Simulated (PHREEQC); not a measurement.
PHREEQC input (ion-association model, wateq4f.dat):

```
SOLUTION 1
  temp 20
  units mol/kgw
  pH 7 charge
  F 0.056
  Na 0.0577
  Cl 0.0017
END
```

Output (species under 1e-08 mol/kgw left out):

```
Initial solution 1.

-----------------------------Solution composition------------------------------

	Elements           Molality       Moles

	Cl                1.700e-03   1.700e-03
	F                 5.600e-02   5.600e-02
	Na                5.770e-02   5.770e-02

----------------------------Description of solution----------------------------

                                       pH  =   7.969      Charge balance
                                       pe  =   4.000
                        Activity of water  =   0.998
                 Ionic strength (mol/kgw)  =   5.654e-02
                       Mass of water (kg)  =   1.000e+00
                 Total alkalinity (eq/kg)  =  -1.549e-17
                       Temperature (°C)  =  20.00
                  Electrical balance (eq)  =  -5.812e-15
 Percent error, 100*(Cat-|An|)/(Cat+|An|)  =  -0.00
                               Iterations  =   5
                                  Total H  = 1.110124e+02
                                  Total O  = 5.550622e+01

----------------------------Distribution of species----------------------------

                                               Log       Log       Log    mole V
   Species          Molality    Activity  Molality  Activity     Gamma  cm³/mol

   OH-             7.849e-07   6.314e-07    -6.105    -6.200    -0.094     (0)
   H+              1.263e-08   1.073e-08    -7.899    -7.969    -0.071      0.00
   H2O             5.551e+01   9.981e-01     1.744    -0.001     0.000     18.05
Cl            1.700e-03
   Cl-             1.700e-03   1.370e-03    -2.770    -2.863    -0.094     (0)
F             5.600e-02
   F-              5.484e-02   4.412e-02    -1.261    -1.355    -0.094     (0)
   NaF             1.158e-03   1.174e-03    -2.936    -2.930     0.006     (0)
   HF              6.412e-07   6.496e-07    -6.193    -6.187     0.006     (0)
   HF2-            1.311e-07   1.054e-07    -6.882    -6.977    -0.094     (0)
Na            5.770e-02
   Na+             5.654e-02   4.623e-02    -1.248    -1.335    -0.087     (0)
   NaF             1.158e-03   1.174e-03    -2.936    -2.930     0.006     (0)

------------------------------Saturation indices-------------------------------

  Phase               SI** log IAP   log K(293 K,   1 atm)

  H2(g)           -23.94    -27.07   -3.13  H2
  H2O(g)           -1.64     -0.00    1.64  H2O
  Halite           -5.77     -4.20    1.57  NaCl
  O2(g)           -37.04    -39.89   -2.85  O2

**For a gas, SI = log10(fugacity). Fugacity = pressure * phi / 1 atm.
  For ideal gases, phi = 1.
```

No solid was allowed to form. Rows of some solids may be left out of the saturation table. The pe isn't typed and stays at its default of 4, so the indices of metals, sulfur and redox gases mean little.
